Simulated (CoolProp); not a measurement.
The fluid at 293.15 K and 0.182 MPa is throttled through a valve to 0.0769 MPa with no heat exchange. The same conditions are run with several fluids, on thermodynamics alone (safety and materials aside).

Computed with CoolProp (reference Helmholtz-energy equation of state of each fluid (nitrogen: Span 2000; R143a: Lemmon and Jacobsen 2000; R124: de Vries 1995; ethylene: Smukala 2000; CF3OCH3 (HFE-143m): Akasaka 2012)).

| fluid | temperature change (K) | final density (kg/m³) |
|---|---|---|
| nitrogen | -0.2 | 0.885 |
| R143a | -2.1 | 2.71 |
| R124 | -2.6 | 4.44 |
| ethylene | -1.1 | 0.893 |
| CF3OCH3 (HFE-143m) | -2.8 | 3.25 |
